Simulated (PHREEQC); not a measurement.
A solution holds 15 mmol/kgw Ba(NO3)2, 15 mmol/kgw HNO3 and 0.13 mmol/kgw Fe2(SO4)3, at 68 °C. Closed to the air; pH follows from the charge balance.

The numbers come from PHREEQC with the ion-association model, wateq4f.dat.

**Question.** Give the saturation index SI = log(IAP/K) of Barite (BaSO4), Goethite (FeOOH), Hematite (Fe2O3), before anything precipitates. Which could form?

**Answer.** Barite +2.93; Goethite +3.19; Hematite +8.56. Supersaturated: Barite, Goethite, Hematite. (pH 1.90.)

At this temperature some constants are extrapolated from 25 °C, and those without enthalpy data are left unchanged.
